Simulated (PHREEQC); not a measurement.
Part of a PHREEQC output (ion-association model, phreeqc.dat) (species under 1e-09 mol/kgw left out):

```
Initial solution 1.

-----------------------------Solution composition------------------------------

	Elements           Molality       Moles

	F                 1.253e-01   1.253e-01
	N(-3)             3.613e-02   3.613e-02
	P                 5.300e-04   5.300e-04
	Si                1.800e-02   1.800e-02

----------------------------Description of solution----------------------------

                                       pH  =   2.454      Charge balance
                                       pe  =   4.000
    Specific Conductance (µS/cm,  16°C)  = 3019
                        Density (g/cm³)  =   1.00096
                               Volume (L)  =   1.00265
                        Activity of water  =   0.999
                 Ionic strength (mol/kgw)  =   5.827e-02
                       Mass of water (kg)  =   1.000e+00
                 Total alkalinity (eq/kg)  =  -8.966e-02
                       Temperature (°C)  =  16.00
                  Electrical balance (eq)  =  -1.498e-11
 Percent error, 100*(Cat-|An|)/(Cat+|An|)  =  -0.00
                               Iterations  =  16
                                  Total H  = 1.111757e+02
                                  Total O  = 5.550834e+01

----------------------------Distribution of species----------------------------

                                               Log       Log       Log    mole V
   Species          Molality    Activity  Molality  Activity     Gamma  cm³/mol

   H+              4.136e-03   3.513e-03    -2.383    -2.454    -0.071      0.00
   H2O             5.551e+01   9.987e-01     1.744    -0.001     0.000     18.04
F             1.253e-01
   SiF6-2          1.800e-02   8.080e-03    -1.745    -2.093    -0.348     42.60
   HF              1.321e-02   1.338e-02    -1.879    -1.873     0.006     12.03
   F-              3.707e-03   2.978e-03    -2.431    -2.526    -0.095     -1.29
   HF2-            1.733e-04   1.412e-04    -3.761    -3.850    -0.089     21.74
N(-3)         3.613e-02
   NH4+            3.613e-02   2.861e-02    -1.442    -1.543    -0.101     17.78
   NH3             2.376e-09   2.408e-09    -8.624    -8.618     0.006     23.95
P             5.300e-04
   H2PO4-          3.853e-04   3.168e-04    -3.414    -3.499    -0.085     33.64
   H3PO4           1.447e-04   1.467e-04    -3.840    -3.834     0.006     46.85
   HPO4-2          1.184e-08   5.315e-09    -7.927    -8.274    -0.348      7.67
Si            1.800e-02
   SiF6-2          1.800e-02   8.080e-03    -1.745    -2.093    -0.348     42.60
   H4SiO4          2.099e-08   2.127e-08    -7.678    -7.672     0.006     52.94

------------------------------Saturation indices-------------------------------

  Phase               SI** log IAP   log K(289 K,   1 atm)

  Chalcedony       -4.01     -7.67   -3.66  SiO2
  H2(g)           -12.94    -16.02   -3.08  H2
  H2O(g)           -1.74     -0.00    1.74  H2O
  NH3(g)          -10.61     -8.62    1.99  NH3
  O2(g)           -60.52    -63.34   -2.82  O2
  Quartz           -3.55     -7.67   -4.12  SiO2
  SiO2(a)          -4.88     -7.67   -2.79  SiO2

**For a gas, SI = log10(fugacity). Fugacity = pressure * phi / 1 atm.
  For ideal gases, phi = 1.
```

### Question
What share of the P does its main species hold, and what mean charge does dissolved P carry?

### Answer
H2PO4- holds 73 % of the P; over all its species the charge per P is -0.73.

This is a speciation only: nothing precipitates in the calculation. Complexes and solids missing from the database can't appear. SiF6-2 is the database's only silicon fluoride. Rows of some solids may be left out of the saturation table. The pe isn't typed and stays at its default of 4, so the indices of metals, sulfur and redox gases mean little. The printed conductance leaves out ions that have no diffusion coefficient in the database. Solids whose constants lack an enthalpy keep their 25 °C log K in the table.
